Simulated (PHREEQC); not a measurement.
Dissolve 0.0255 mol/kgw NiSO4 and 0.015 mol/kgw NiCl2 at 25 °C. Closed to the air; pH follows from the charge balance.

Computed with PHREEQC (ion-association model, wateq4f.dat).

Give the saturation index SI = log(IAP/K) of Morenosite (NiSO4:7H2O), Ni(OH)2 (Ni(OH)2), before anything precipitates. Which could form?

Morenosite -1.89; Ni(OH)2 -0.78. All of them are undersaturated. (pH 6.00.)

A positive SI says that a solid can form, not how fast.
